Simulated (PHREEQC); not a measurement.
NaOH is added in steps, without added water, to 1 kg of water holding 4.4 mmol/kgw Cu(NO3)2 and 23 mmol/kgw NaCl, at 25 °C. Oxygen alone is held at its pressure in air (log pO2 = -0.68). No CO2 enters from the air. The run lets Tenorite, Atacamite, Cu2(OH)3NO3, Halite precipitate or redissolve, and no other solid.

Base run: PHREEQC, ion-association model, wateq4f.dat. Each further column changes one thing. The table gives pH.

```
NaOH added (mol)   base  Cu(NO3)2 from 0.0044 to 0.00396 mol/kgw  Cu(NO3)2 from 0.0044 to 0.0088 mol/kgw  no solid may form
----------------  -----  ---------------------------------------  --------------------------------------  -----------------
0                  4.79                                     4.82                                    4.61               4.99
0.001833           4.88                                     4.92                                    4.66               6.33
0.003667           5.02                                     5.09                                    4.71               6.79
0.0055             5.31                                     5.57                                    4.77               7.28
0.007333           6.16                                     6.18                                    4.85               7.73
0.009167          10.49                                    11.02                                    4.96              10.48
0.011             11.26                                    11.41                                    5.14              11.25
0.01283           11.53                                    11.61                                    5.66              11.51
0.01467           11.69                                    11.75                                    6.12              11.67
0.0165            11.80                                    11.85                                    6.16              11.79
0.01833           11.90                                    11.93                                   10.78              11.88
0.02017           11.97                                    12.00                                   11.32              11.95
0.022             12.03                                    12.06                                   11.56              12.02
```

The database's constant for dissolved Cu(OH)2 is higher than later reviews accept. In at least one series the solution becomes supersaturated in solids that the run did not let form, among them Tenorite, Atacamite, Cu2(OH)3NO3.
